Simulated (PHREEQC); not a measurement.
# Hard or scaling water: speciation

Consider water at 20 °C with 0.036 mol SrCl2, 0.23 mol NaHCO3 and 0.0001 mol H4SiO4 per kg of water. Closed to the air; pH follows from the charge balance.

Computed with PHREEQC (ion-association model with the Debye-Hückel limiting law, wateq4f.dat).

### Question
Give the saturation index SI = log(IAP/K) of Halite (NaCl), Natron (Na2CO3:10H2O), Quartz (SiO2), before anything precipitates. Which could form?

### Answer
Halite -3.94; Natron -4.01; Quartz +0.06. Supersaturated: Quartz. (pH 7.75.)

A positive SI says that a solid can form, not how fast.
